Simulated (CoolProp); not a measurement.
The fluid at 305.31 K and 0.0994 MPa expands adiabatically to 0.0111 MPa with isentropic efficiency 0.85. The same conditions are run with several fluids, on thermodynamics alone (safety and materials aside).

Computed with CoolProp (reference Helmholtz-energy equation of state of each fluid (n-butane: Bücker 2006; R1234yf: Lemmon 2022; normal hydrogen: Leachman 2009; vinyl chloride: Thol 2022)).

```
fluid            work (kJ/kg)  final temperature (K)  final density (kg/m³)
---------------  ------------  ---------------------  ---------------------
n-butane                    ?                  258.4                      ?
R1234yf                  37.4                  260.3                  0.587
normal hydrogen             ?                  181.2                      ?
vinyl chloride           62.8                      ?                  0.374
```

Question: What belongs in the gaps?

Answer: 
- n-butane, work (kJ/kg): 72.9
- n-butane, final density (kg/m³): 0.302
- normal hydrogen, work (kJ/kg): 1730
- normal hydrogen, final density (kg/m³): 0.0148
- vinyl chloride, final temperature (K): 224.0
